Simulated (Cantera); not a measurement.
Cantera with NASA thermochemical tables; ideal gases at 1 bar, condensed phases pure. Values are per mole of reaction as written; species without (g) are pure solids or liquids, kept so even where they would boil at 1 bar. VN, VO: taken at fixed stoichiometry.

2 NO₂(g) + 3 H₂(g) + 2 VO → 2 VN + 6 OH(g), with ΔH° = 597.0 kJ and ΔS° = 226.5 J/K at 300 K.

How far is the shortcut ΔG° ≈ ΔH°(300 K) − T·ΔS°(300 K) from the full temperature-dependent value at 1873, 1923, 1973, 2023, 2073, 2123 K?


| T (K) | shortcut (kJ) | full (kJ) | difference (kJ) | difference in log10 K | condensed phases |
|---|---|---|---|---|---|
| 1873 | 172.7 | 197.6 | -24.8 | 0.69 | VO(s), VN(s) |
| 1923 | 161.4 | 187.9 | -26.5 | 0.72 | VO(s), VN(s) |
| 1973 | 150.1 | 178.3 | -28.2 | 0.75 | VO(s), VN(s) |
| 2023 | 138.8 | 168.7 | -29.9 | 0.77 | VO(s), VN(s) |
| 2073 | 127.4 | 159.7 | -32.2 | 0.81 | VO(l), VN(s) |
| 2123 | 116.1 | 152.8 | -36.7 | 0.90 | VO(l), VN(s) |
The shortcut ignores heat capacities and the phase changes listed.
